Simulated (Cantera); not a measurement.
A freely propagating, adiabatic, planar premixed flame of C2H4 : O2 : N2 = 1 : 3.95 : 13 (molar parts), equivalence ratio 0.76, unburnt at 450 K and 113 Torr; mixture-averaged transport, grid criteria slope 0.08 and curve 0.16, no radiation.

Cantera simulation using GRI-Mech 3.0 (53 species, 325 reactions); the numbers are that mechanism's predictions, not measurements. GRI-Mech 3.0 was tuned for natural gas; its chemistry of ethylene as a main component is partial and can be far from experiment. Burning velocities carry a grid error of a few per cent, more on coarse grids.

x: mole fraction of selected species; z is measured from the peak of heat release.

```tsv
z (mm)	T (K)	u (m/s)	x C2H4	x O2	x CH2	x C2H2	x HCO	x H2O2
-4.52	450	1.80	0.0557	0.220	<1e-8	<1e-8	<1e-8	<1e-8
-3.01	450	1.80	0.0557	0.220	<1e-8	<1e-8	<1e-8	2.40e-8
-2.26	451	1.80	0.0556	0.220	<1e-8	9.96e-8	<1e-8	2.02e-7
-1.51	460	1.84	0.0554	0.219	<1e-8	2.51e-6	<1e-8	3.04e-6
-0.753	?	2.79	0.0481	0.201	1.29e-6	0.000159	3.21e-6	2.88e-5
-0.376	?	4.52	0.0302	0.165	1.44e-5	0.000742	5.33e-5	3.69e-5
0	?	6.28	0.00910	0.123	4.64e-5	0.00119	0.000129	5.90e-6
0.376	1695	7.15	0.000960	0.0951	2.86e-5	0.000337	5.71e-5	2.70e-7
0.753	1743	7.36	4.17e-5	0.0823	3.25e-6	2.10e-5	6.49e-6	1.20e-7
1.51	1771	7.45	4.42e-8	0.0728	1.39e-8	2.69e-8	4.97e-8	1.09e-7
3.01	1806	7.55	<1e-8	0.0669	<1e-8	<1e-8	1.61e-8	9.75e-8
6.02	1848	7.70	<1e-8	0.0643	<1e-8	<1e-8	1.24e-8	8.24e-8
12.0	1908	7.91	<1e-8	0.0630	<1e-8	<1e-8	<1e-8	6.41e-8
```

Question: Some entries are withheld; supply them.

Answer: 
- -0.753, T (K): 689
- -0.376, T (K): 1097
- 0, T (K): 1499
